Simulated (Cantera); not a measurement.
Input: 1 mol Fe2O3, 0.76 mol SO2, 49 mol N2.

These are equilibrium values from Cantera (NASA tables, ideal gas, pure condensed phases), not measurements of a reactor. Candidate condensed phases: Fe, FeO, FeS, FeSO4, FeS2, Fe2O3, Fe2(SO4)3, Fe3O4, S; 19 gas species. Mutual solubility and eutectic melting of coexisting phases are not modelled. Equilibrium is a limit: real reactors are often held back by kinetics, nucleation or transport.

Stable condensed phases, one row left out:

```
T in K \ P in Pa
            1000    3500   13000   45000  160000  560000 2000000
   1373        A       A       B       B       B       B       B
   1223        B       B       B       B       B       B       B
   1148        B       B       B       B       B       B       B
   1073        B       C       C       C       C       C       C
    998        C       C       C       C       C       C       C
    923        C       C       C       C       C       C       C
    848        C       C       C       C       C       C       C
    773        C       C       C       C       C       C       C
    698        C       C       C       C       C       C       C
```

A: Fe3O4; B: Fe2O3 + Fe3O4; C: Fe2O3.

### Question
Give the row for 1298 K.

### Answer
1000: Fe2O3 + Fe3O4; 3500: Fe2O3 + Fe3O4; 13000: Fe2O3 + Fe3O4; 45000: Fe2O3 + Fe3O4; 160000: Fe2O3 + Fe3O4; 560000: Fe2O3 + Fe3O4; 2000000: Fe2O3 + Fe3O4.
